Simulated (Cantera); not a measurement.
Cantera with NASA thermochemical tables; ideal gases at 1 bar, condensed phases pure. Values are per mole of reaction as written; species without (g) are pure solids or liquids, kept so even where they would boil at 1 bar.

4 H(g) + S2(g) + 4 KHF2 ⇌ 8 HF(g) + 2 K2S

| T (K) | ΔH° (kJ) | ΔS° (J/K) | ΔG° (kJ) | log10 K | condensed phases |
|---|---|---|---|---|---|
| 300 | -208.8 | 516.9 | -363.9 | 63.35 | KHF2(s), K2S(s) |
| 475 | -266.5 | 388.5 | -451.1 | 49.60 | KHF2(s), K2S(s) |
| 550 | [?] | [?] | [?] | [?] | KHF2(l), K2S(s) |
| 625 | -313.2 | 300.0 | -500.7 | 41.84 | KHF2(l), K2S(s) |
| 700 | -323.3 | 284.7 | -522.6 | 38.99 | KHF2(l), K2S(s) |
| 775 | [?] | [?] | [?] | [?] | KHF2(l), K2S(s) |
| 850 | -342.8 | 259.4 | -563.3 | 34.61 | KHF2(l), K2S(s) |

Problem. What belongs in the gaps?

Solution. 
- 550, ΔH° (kJ): -302.9
- 550, ΔS° (J/K): 317.5
- 550, ΔG° (kJ): -477.5
- 550, log10 K: 45.35
- 775, ΔH° (kJ): -333.4
- 775, ΔS° (J/K): 271.0
- 775, ΔG° (kJ): -543.4
- 775, log10 K: 36.62
